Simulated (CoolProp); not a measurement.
A single-stage vapour-compression cycle with the fluid: evaporating at 274.15 K (dew point), condensing at 333.15 K (bubble point), superheat 8 K, subcooling 8 K, compressor efficiency 0.9, no pressure losses. The same conditions are run with several fluids, on thermodynamics alone (safety and materials aside).

Model: reference Helmholtz-energy equation of state of each fluid (dimethyl ether: Wu 2011; R410A: Lemmon 2003; propylene: Lemmon 2013; R1234yf: Lemmon 2022; chloromethane (R40): Thol 2014; R113: Marx 1992), in CoolProp. Blends and air are pseudo-pure fits.

### Question
Rank dimethyl ether, R410A, propylene, R1234yf, chloromethane (R40), R113 by cooling COP, highest first.

### Answer
R113 (3.52), chloromethane (R40) (3.43), dimethyl ether (3.41), propylene (3.08), R1234yf (2.99), R410A (2.84)

```json
[
 {"fluid": "dimethyl ether", "pressure ratio": "5.24", "discharge temperature (K)": "359.6", "refrigerating effect (kJ/kg)": "321", "volumetric capacity (kJ/m³)": "1860"},
 {"fluid": "R410A", "pressure ratio": "4.66", "discharge temperature (K)": "369.3", "refrigerating effect (kJ/kg)": "142", "volumetric capacity (kJ/m³)": "4250"},
 {"fluid": "propylene", "pressure ratio": "4.20", "discharge temperature (K)": "356.2", "refrigerating effect (kJ/kg)": "252", "volumetric capacity (kJ/m³)": "3070"},
 {"fluid": "R1234yf", "pressure ratio": "5.02", "discharge temperature (K)": "339.2", "refrigerating effect (kJ/kg)": "98.7", "volumetric capacity (kJ/m³)": "1730"},
 {"fluid": "chloromethane (R40)", "pressure ratio": "5.31", "discharge temperature (K)": "402.7", "refrigerating effect (kJ/kg)": "325", "volumetric capacity (kJ/m³)": "2000"},
 {"fluid": "R113", "pressure ratio": "9.51", "discharge temperature (K)": "335.7", "refrigerating effect (kJ/kg)": "117", "volumetric capacity (kJ/m³)": "148"}
]
```
